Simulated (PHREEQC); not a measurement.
PHREEQC input (ion-association model, wateq4f.dat):

```
SOLUTION 1
  temp 25
  units mol/kgw
  pH 7 charge
END
SELECTED_OUTPUT 1
  -reset false
  -pH true
  -pe true
  -ionic_strength true
  -water true
  -totals C Si C(-4) C(4)
  -molalities H+ CO3-2 H4SiO4 H3SiO4- H2SiO4-2 CO2 HCO3- O2 OH-
  -equilibrium_phases SiO2(a)
PRINT
  -reset false
USE solution 1
EQUILIBRIUM_PHASES 1
  SiO2(a) 0 0.1
  O2(g) -0.68 10
  CO2(g) -5 10
END
# ... the last block is repeated for the other 10 points of log pCO2 (atm)
```

Selected output (columns that matter, 11 of 11 rows; log pCO2 (atm) added in front):

```
log pCO2 (atm)	pH	mu	C	Si	m_H+	m_H4SiO4	m_CO2	m_OH-	SiO2(a)
-5	6.1745	6.698e-07	5.6698e-07	0.0019421	6.6979e-07	0.0019417	3.4046e-07	1.4974e-08	0.098058
-4.5	6.0553	8.8145e-07	1.6211e-06	0.001942	8.8142e-07	0.0019417	1.0766e-06	1.1382e-08	0.098058
-4	5.8711	1.3475e-06	4.5314e-06	0.0019419	1.3474e-06	0.0019417	3.4046e-06	7.4496e-09	0.098058
-3.5	5.6469	2.259e-06	1.2893e-05	0.0019418	2.2589e-06	0.0019417	1.0766e-05	4.4471e-09	0.098058
-3	5.4057	3.9384e-06	3.7908e-05	0.0019418	3.9383e-06	0.0019417	3.4045e-05	2.5536e-09	0.098058
-2.5	5.1586	6.9626e-06	0.00011458	0.0019417	6.9626e-06	0.0019417	0.00010766	1.4466e-09	0.098058
-2	4.9095	1.2368e-05	0.0003528	0.0019417	1.2368e-05	0.0019417	0.00034045	8.1605e-10	0.098058
-1.5	4.6598	2.2008e-05	0.0010986	0.0019416	2.2008e-05	0.0019416	0.0010766	4.5983e-10	0.098059
-1	4.4099	3.9198e-05	0.0034437	0.0019415	3.9198e-05	0.0019414	0.0034045	2.591e-10	0.098059
-0.5	4.1599	6.9862e-05	0.010836	0.0019409	6.9862e-05	0.0019409	0.010766	1.4605e-10	0.098059
0	3.91	0.0001246	0.034169	0.0019394	0.0001246	0.0019394	0.034045	8.2379e-11	0.098061
```
